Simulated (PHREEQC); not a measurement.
Part of a PHREEQC output (ion-association model, phreeqc.dat) (species under 1e-09 mol/kgw left out):

```
Initial solution 1.

-----------------------------Solution composition------------------------------

	Elements           Molality       Moles

	F                 5.430e-03   5.430e-03
	Na                7.300e-04   7.300e-04
	S(6)              5.700e-05   5.700e-05

----------------------------Description of solution----------------------------

                                       pH  =   2.880      Charge balance
                                       pe  =   4.000
    Specific Conductance (µS/cm,  20°C)  = 546
                        Density (g/cm³)  =   0.99829
                               Volume (L)  =   1.00184
                        Activity of water  =   1.000
                 Ionic strength (mol/kgw)  =   2.164e-03
                       Mass of water (kg)  =   1.000e+00
                 Total alkalinity (eq/kg)  =  -4.814e-03
                       Temperature (°C)  =  20.00
                  Electrical balance (eq)  =  -4.439e-16
 Percent error, 100*(Cat-|An|)/(Cat+|An|)  =  -0.00
                               Iterations  =   7
                                  Total H  = 1.110172e+02
                                  Total O  = 5.550644e+01

----------------------------Distribution of species----------------------------

                                               Log       Log       Log    mole V
   Species          Molality    Activity  Molality  Activity     Gamma  cm³/mol

   H+              1.384e-03   1.319e-03    -2.859    -2.880    -0.021      0.00
   H2O             5.551e+01   9.999e-01     1.744    -0.000     0.000     18.05
F             5.430e-03
   HF              3.401e-03   3.402e-03    -2.468    -2.468     0.000     12.26
   F-              1.979e-03   1.880e-03    -2.704    -2.726    -0.022     -1.37
   HF2-            2.477e-05   2.353e-05    -4.606    -4.628    -0.022     21.82
   NaF             7.494e-07   7.498e-07    -6.125    -6.125     0.000      7.06
Na            7.300e-04
   Na+             7.291e-04   6.931e-04    -3.137    -3.159    -0.022     -1.74
   NaF             7.494e-07   7.498e-07    -6.125    -6.125     0.000      7.06
   NaSO4-          1.495e-07   1.422e-07    -6.825    -6.847    -0.022     13.99
S(6)          5.700e-05
   SO4-2           5.172e-05   4.228e-05    -4.286    -4.374    -0.088     13.85
   HSO4-           5.128e-06   4.873e-06    -5.290    -5.312    -0.022     39.92
   NaSO4-          1.495e-07   1.422e-07    -6.825    -6.847    -0.022     13.99

------------------------------Saturation indices-------------------------------

  Phase               SI** log IAP   log K(293 K,   1 atm)

  H2(g)           -13.80    -16.89   -3.09  H2
  H2O(g)           -1.63     -0.00    1.63  H2O
  O2(g)           -57.39    -60.25   -2.85  O2

**For a gas, SI = log10(fugacity). Fugacity = pressure * phi / 1 atm.
  For ideal gases, phi = 1.
```

Q: What share of the S does its main species hold, and what mean charge does dissolved S carry?

A: SO4-2 holds 91 % of the S; over all its species the charge per S is -1.91.

Precipitation was switched off in this run. Rows of some solids may be left out of the saturation table. The pe isn't typed and stays at its default of 4, so the indices of metals, sulfur and redox gases mean little.
